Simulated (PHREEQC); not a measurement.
2.1 g of hydrous ferric oxide (600 m²/g; 0.2 weak and 0.005 strong sites per Fe, Dzombak-Morel constants, diffuse double layer) in 1 kg of water with 0.001 mol/kgw of an inert sodium salt and 0.0071 mol/kgw ZnSO4, 0.00012 mol/kgw BaCl2 and 6.4e-06 mol/kgw PbCl2, at 25 °C; the pH is set by adding NaOH or the inert anion's acid. Oxygen is held at 0.21 atm. CO2 from the air is kept out. No solid was allowed to form.

Base run: PHREEQC, ion-association model, wateq4f.dat. Each further column changes one thing. The table gives S sorbed (%).

```csv
pH,base,no electrostatic term (-no_edl),background salt from 0.001 to 0.0001 mol/kgw,oxide from 2.1 to 10 g/kgw,0.0029 mol/kgw ZnCl2 added
4,31.2,0.6,31.3,99.7,30.7
4.75,30.1,0.6,30.1,98.9,29.5
5.5,26.2,0.5,26.2,94.1,25.5
6.25,20.9,0.2,21.0,83.9,20.5
7,19.4,0.0,19.5,61.8,19.1
7.75,18.2,0.0,18.3,35.4,17.6
8.5,14.6,0.0,14.7,8.8,14.3
9.25,5.3,0.0,5.4,0.6,5.7
10,0.3,0.0,0.3,0.0,0.4
```

In at least one series the solution becomes supersaturated in solids that the run did not let form, among them Barite, Zn(OH)2-e, Zn4(OH)6SO4, Zn5(OH)8Cl2.
